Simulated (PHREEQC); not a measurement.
Part of a PHREEQC output (ion-association model, wateq4f.dat) (species under 1e-09 mol/kgw left out):

```
Initial solution 1.

-----------------------------Solution composition------------------------------

	Elements           Molality       Moles

	C(4)              2.600e-03   2.600e-03
	Cl                5.026e-02   5.026e-02
	Mg                2.500e-02   2.500e-02
	Na                2.600e-04   2.600e-04

----------------------------Description of solution----------------------------

                                       pH  =   4.412      Charge balance
                                       pe  =   4.000
                        Activity of water  =   0.999
                 Ionic strength (mol/kgw)  =   7.530e-02
                       Mass of water (kg)  =   1.000e+00
                 Total alkalinity (eq/kg)  =  -1.419e-17
                       Total CO2 (mol/kg)  =   2.600e-03
                       Temperature (°C)  =  35.00
                  Electrical balance (eq)  =  -2.142e-17
 Percent error, 100*(Cat-|An|)/(Cat+|An|)  =  -0.00
                               Iterations  =   8
                                  Total H  = 1.110125e+02
                                  Total O  = 5.551146e+01

----------------------------Distribution of species----------------------------

                                               Log       Log       Log    mole V
   Species          Molality    Activity  Molality  Activity     Gamma  cm³/mol

   H+              4.643e-05   3.875e-05    -4.333    -4.412    -0.078      0.00
   H2O             5.551e+01   9.987e-01     1.744    -0.001     0.000     18.12
C(4)          2.600e-03
   CO2             2.554e-03   2.598e-03    -2.593    -2.585     0.008     (0)
   HCO3-           4.086e-05   3.278e-05    -4.389    -4.484    -0.096     (0)
   MgHCO3+         5.554e-06   4.365e-06    -5.255    -5.360    -0.105     (0)
   NaHCO3          3.751e-09   3.817e-09    -8.426    -8.418     0.008     (0)
Cl            5.026e-02
   Cl-             5.026e-02   3.928e-02    -1.299    -1.406    -0.107     (0)
Mg            2.500e-02
   Mg+2            2.499e-02   1.078e-02    -1.602    -1.967    -0.365     (0)
   MgHCO3+         5.554e-06   4.365e-06    -5.255    -5.360    -0.105     (0)
   MgOH+           2.970e-09   2.416e-09    -8.527    -8.617    -0.090     (0)
Na            2.600e-04
   Na+             2.600e-04   2.070e-04    -3.585    -3.684    -0.099     (0)
   NaHCO3          3.751e-09   3.817e-09    -8.426    -8.418     0.008     (0)

------------------------------Saturation indices-------------------------------

  Phase               SI** log IAP   log K(308 K,   1 atm)

  Brucite          -9.34      6.85   16.20  Mg(OH)2
  CO2(g)           -1.01     -2.59   -1.58  CO2
  H2(g)           -16.82    -20.02   -3.19  H2
  H2O(g)           -1.26     -0.00    1.26  H2O
  Halite           -6.69     -5.09    1.60  NaCl
  Magnesite        -4.12    -12.29   -8.18  MgCO3
  Nahcolite        -7.71     -8.17   -0.46  NaHCO3
  Natron          -16.76    -17.70   -0.94  Na2CO3:10H2O
  O2(g)           -46.27    -49.23   -2.96  O2
  Thermonatrite   -17.75    -17.69    0.06  Na2CO3:H2O
  Trona           -24.64    -25.86   -1.22  NaHCO3:Na2CO3:2H2O

**For a gas, SI = log10(fugacity). Fugacity = pressure * phi / 1 atm.
  For ideal gases, phi = 1.
```

Question: What share of the C does its main species hold, and what mean charge does dissolved C carry?

Answer: CO2 holds 98 % of the C; over all its species the charge per C is -0.01.

Precipitation was switched off in this run. Rows of some solids may be left out of the saturation table. The pe isn't typed and stays at its default of 4, so the indices of metals, sulfur and redox gases mean little. Solids whose constants lack an enthalpy keep their 25 °C log K in the table.
